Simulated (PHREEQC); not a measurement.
Make-up at 25 °C: 0.032 mol AlCl3 per kg of water. Closed to the air; pH follows from the charge balance.

Model: ion-association model, wateq4f.dat, run in PHREEQC.

Task: Give the saturation index SI = log(IAP/K) of Al(OH)3(a) (Al(OH)3), Boehmite (AlOOH), before anything precipitates. Which could form?

Result: Al(OH)3(a) -2.73; Boehmite -0.51. All of them are undersaturated. (pH 3.48.)
